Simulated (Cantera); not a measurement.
A Cantera script and what it prints.

```python
import numpy as np
import cantera as ct

gas_names = [...]  # 139 gases of nasa_gas.yaml made of C, H, N, O, Ti
cond_names = """
    C(gr) C6H6(L) C7H8(L) C8H18(L),n-octa H2O(s) H2O(L) Ti(a) Ti(b) Ti(L) TiC(s) TiC(L) TiN(s) TiN(L)
    TiO(a) TiO(b) TiO(L) TiO2(ru) TiO2(L) Ti2O3(a) Ti2O3(b) Ti2O3(L) Ti3O5(a) Ti3O5(b) Ti3O5(L) Ti4O7(s)
    Ti4O7(L)
""".split()


# ... load() reads the species with a 1 bar reference pressure and builds the phases ...
atoms = {
    'Ti': {'Ti': 1},
    'NH3': {'N': 1, 'H': 3},
    'CO': {'C': 1, 'O': 1},
}
top_T = {'C(gr)': 4500}  # K; cautious upper limits of use, not melting points


# ... equilibrate(T, P, feed) seeds the gas with the atoms and calls Mixture.equilibrate('TP', solver="vcs", rtol=1e-11, max_steps=5000) ...
results = []
feed = {'Ti': 1, 'NH3': 0.17, 'CO': 12}  # mol
P = 230000  # Pa
for T in [1025, 1125, 1225, 1325, 1425, 1525, 1625, 1725, 1825, 1925]:
    mix = equilibrate(T, P, feed)
    results.append((T, P, feed, dict(zip(mix.species_names, mix.species_moles))))
    x = sorted(zip(gas.X, gas.species_names), reverse=True)
    print(f"T = {T:g} K  P = {P:g} Pa  gas = {mix.phase_moles(0):.4g} mol")
    print("   x: " + "  ".join(f"{s} {v:.3e}" for v, s in x if v > 1e-05))
    print("   condensed (mol): " + ("  ".join(f"{mix.phase(i).name} {mix.phase_moles(i):.4g}"
          for i in range(1, mix.n_phases) if mix.phase_moles(i) > 1e-12) or "none"))
```

It prints:

```
T = 1025 K  P = 230000 Pa  gas = 7.778 mol
   x: CO 6.362e-01  CO2 3.202e-01  H2 2.348e-02  N2 1.093e-02  H2O 9.116e-03  CH4 9.322e-05
   condensed (mol): C(gr) 4.561  TiO2(ru) 1
T = 1125 K  P = 230000 Pa  gas = 9.371 mol
   x: CO 8.635e-01  CO2 1.003e-01  H2 2.406e-02  N2 9.070e-03  H2O 3.073e-03  CH4 3.842e-05
   condensed (mol): C(gr) 2.968  TiO2(ru) 1
T = 1225 K  P = 230000 Pa  gas = 10.06 mol
   x: CO 9.391e-01  CO2 2.716e-02  H2 2.429e-02  N2 8.452e-03  H2O 1.031e-03  CH4 1.782e-05
   condensed (mol): C(gr) 2.283  TiO2(ru) 1
T = 1325 K  P = 230000 Pa  gas = 10.25 mol
   x: CO 9.587e-01  H2 2.446e-02  N2 8.289e-03  CO2 8.163e-03  H2O 3.881e-04
   condensed (mol): C(gr) 2.088  TiO2(ru) 1
T = 1425 K  P = 230000 Pa  gas = 10.56 mol
   x: CO 9.649e-01  H2 2.398e-02  N2 8.046e-03  CO2 2.860e-03  H2O 1.616e-04
   condensed (mol): C(gr) 1.782  Ti4O7(s) 0.25
T = 1525 K  P = 230000 Pa  gas = 10.66 mol
   x: CO 9.670e-01  H2 2.383e-02  N2 7.965e-03  CO2 1.149e-03  H2O 7.622e-05  HCN 1.732e-05
   condensed (mol): C(gr) 1.68  Ti3O5(b) 0.3333
T = 1625 K  P = 230000 Pa  gas = 10.67 mol
   x: CO 9.676e-01  H2 2.384e-02  N2 7.951e-03  CO2 5.182e-04  H2O 3.969e-05  HCN 3.282e-05
   condensed (mol): C(gr) 1.672  Ti3O5(b) 0.3333
T = 1725 K  P = 230000 Pa  gas = 11.71 mol
   x: CO 9.706e-01  H2 2.171e-02  N2 7.237e-03  CO2 3.523e-04  HCN 3.862e-05  H2O 2.773e-05  H 1.804e-05
   condensed (mol): TiC(s) 0.6265  Ti3O5(b) 0.1245
T = 1825 K  P = 230000 Pa  gas = 11.74 mol
   x: CO 9.707e-01  H2 2.165e-02  N2 7.223e-03  CO2 3.402e-04  H 4.273e-05  HCN 3.551e-05  H2O 2.974e-05
   condensed (mol): TiC(s) 0.6016  Ti2O3(b) 0.1992
T = 1925 K  P = 230000 Pa  gas = 11.74 mol
   x: CO 9.707e-01  H2 2.163e-02  N2 7.224e-03  CO2 3.280e-04  H 9.270e-05  HCN 3.328e-05  H2O 3.146e-05
   condensed (mol): TiC(s) 0.6015  Ti2O3(b) 0.1992
```

Method: chemical equilibrium by Gibbs-energy minimisation in Cantera with the NASA 1993 tables (ideal gas, pure condensed phases). Mutual solubility and eutectic melting of coexisting phases are not modelled. TiC: taken at fixed stoichiometry. Condensed phases not in the tables: Magnéli phases beyond Ti4O7. Gases not in the tables: TiO(OH)2.
